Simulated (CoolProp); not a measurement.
R1123 at 293.15 K and 7.7 MPa is throttled through a valve to 0.275 MPa with no heat exchange. Each further row changes one setting.

The numbers come from the reference Helmholtz-energy equation of state, Akasaka 2020 in CoolProp.

| case | temperature change (K) | final phase | final density (kg/m³) |
|---|---|---|---|
| as stated | ___ | two-phase, vapour fraction 0.402 | ___ |
| outlet pressure 0.0825 MPa | ___ | ___ | ___ |
| outlet pressure 0.358 MPa | ___ | ___ | ___ |

Q: Fill in the missing entries.

A: 
- as stated, temperature change (K): -59.6
- as stated, final density (kg/m³): 30.7
- outlet pressure 0.0825 MPa, temperature change (K): -85.1
- outlet pressure 0.0825 MPa, final phase: two-phase, vapour fraction 0.514
- outlet pressure 0.0825 MPa, final density (kg/m³): 7.84
- outlet pressure 0.358 MPa, temperature change (K): -53.0
- outlet pressure 0.358 MPa, final phase: two-phase, vapour fraction 0.370
- outlet pressure 0.358 MPa, final density (kg/m³): 42.7
